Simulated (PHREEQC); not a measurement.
PHREEQC input (ion-association model, phreeqc.dat):

```
SOLUTION 1
  temp 9.4
  units mol/kgw
  pH 7 charge
  C(4) 0.27
  Na 0.54
END
```

Output (species under 1e-10 mol/kgw left out):

```
Initial solution 1.

-----------------------------Solution composition------------------------------

	Elements           Molality       Moles

	C(4)              2.700e-01   2.700e-01
	Na                5.400e-01   5.400e-01

----------------------------Description of solution----------------------------

                                       pH  =  11.799      Charge balance
                                       pe  =   4.000
    Specific Conductance (µS/cm,   9°C)  = 18657
                        Density (g/cm³)  =   1.02968
                               Volume (L)  =   0.99901
                        Activity of water  =   0.988
                 Ionic strength (mol/kgw)  =   5.767e-01
                       Mass of water (kg)  =   1.000e+00
                 Total alkalinity (eq/kg)  =   5.400e-01
                       Total CO2 (mol/kg)  =   2.700e-01
                       Temperature (°C)  =   9.40
                  Electrical balance (eq)  =   1.885e-11
 Percent error, 100*(Cat-|An|)/(Cat+|An|)  =   0.00
                               Iterations  =  10
                                  Total H  = 1.110180e+02
                                  Total O  = 5.631898e+01

----------------------------Distribution of species----------------------------

                                               Log       Log       Log    mole V
   Species          Molality    Activity  Molality  Activity     Gamma  cm³/mol

   OH-             2.762e-03   1.733e-03    -2.559    -2.761    -0.202     -3.84
   H2O             5.551e+01   9.881e-01     1.744    -0.005     0.000     18.02
C(4)          2.700e-01
   CO3-2           1.521e-01   3.433e-02    -0.818    -1.464    -0.647     -4.29
   NaCO3-          1.151e-01   8.560e-02    -0.939    -1.068    -0.129     -0.05
   HCO3-           2.478e-03   1.708e-03    -2.606    -2.767    -0.162     25.30
   NaHCO3          2.836e-04   3.239e-04    -3.547    -3.490     0.058      1.80
   CO2             7.089e-09   8.096e-09    -8.149    -8.092     0.058     33.63
Na            5.400e-01
   Na+             4.246e-01   3.072e-01    -0.372    -0.513    -0.141     -1.49
   NaCO3-          1.151e-01   8.560e-02    -0.939    -1.068    -0.129     -0.05
   NaHCO3          2.836e-04   3.239e-04    -3.547    -3.490     0.058      1.80

------------------------------Saturation indices-------------------------------

  Phase               SI** log IAP   log K(282 K,   1 atm)

  CO2(g)           -6.83     -8.09   -1.26  CO2
  H2(g)           -31.62    -34.68   -3.05  H2
  H2O(g)           -1.93     -0.01    1.93  H2O
  O2(g)           -25.59    -28.35   -2.76  O2

**For a gas, SI = log10(fugacity). Fugacity = pressure * phi / 1 atm.
  For ideal gases, phi = 1.
```

Precipitation was switched off in this run. Away from 25 °C the constants follow the database's enthalpies or fits; those with neither stay at their 25 °C values. Rows of some solids may be left out of the saturation table. The pe isn't typed and stays at its default of 4, so the indices of metals, sulfur and redox gases mean little. Solids whose constants lack an enthalpy keep their 25 °C log K in the table.
